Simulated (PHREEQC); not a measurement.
1.8 g of hydrous ferric oxide (600 m²/g; 0.2 weak and 0.005 strong sites per Fe, Dzombak-Morel constants, diffuse double layer) in 1 kg of water with 0.005 mol/kgw of an inert sodium salt and 2 mmol/kgw NaAsO2 and 0.045 mmol/kgw H3BO3, at 25 °C; the pH is set by adding NaOH or the inert anion's acid. No oxygen is let in. No CO2 enters from the air. Precipitation was switched off in this run.

Base run: PHREEQC, ion-association model, wateq4f.dat. Each further column changes one thing. The table gives As sorbed (%).

| pH | base | no electrostatic term (-no_edl) | background salt from 0.005 to 0.0005 mol/kgw | oxide from 1.8 to 9 g/kgw |
|---|---|---|---|---|
| 4 | 99.3 | 31.1 | 99.5 | 99.9 |
| 5 | 99.7 | 76.7 | 99.7 | 100.0 |
| 5.5 | 99.7 | 90.2 | 99.7 | 100.0 |
| 6 | 99.7 | 96.4 | 99.7 | 100.0 |
| 7 | 99.7 | 99.4 | 99.8 | 100.0 |
| 8 | 99.7 | 99.7 | 99.7 | 100.0 |
| 8.5 | 99.7 | 99.7 | 99.7 | 100.0 |
| 9 | 99.6 | 99.3 | 99.6 | 100.0 |
| 10 | 97.8 | 84.5 | 97.9 | 99.8 |
